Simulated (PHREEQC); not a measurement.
A made-up water analysis in mmol/kgw, 37 °C, pH 6.58:

```json
[
 {"constituent": "Na", "mmol/kgw": "213"},
 {"constituent": "K", "mmol/kgw": "6.84"},
 {"constituent": "Ca", "mmol/kgw": "4.83"},
 {"constituent": "Mg", "mmol/kgw": "38.9"},
 {"constituent": "Cl", "mmol/kgw": "303"},
 {"constituent": "S(6)", "mmol/kgw": "5"},
 {"constituent": "Alkalinity (meq/kgw)", "mmol/kgw": "4.02"},
 {"constituent": "Ba", "mmol/kgw": "0.02"}
]
```

Valence states are taken as typed.

Equilibrium calculation in PHREEQC: Pitzer model, pitzer.dat.

Precipitation was switched off in this run.

Order these C species by the share of C that they hold, largest first: MgCO3, HCO3-, CO2.

HCO3- (75 %), CO2 (25 %), MgCO3 (0.12 %)

The pH is 6.58 and the ionic strength 0.361 mol/kgw. Examples of supersaturated solids here: Barite. Others may be too. At this temperature some constants are extrapolated from 25 °C, and those without enthalpy data are left unchanged.
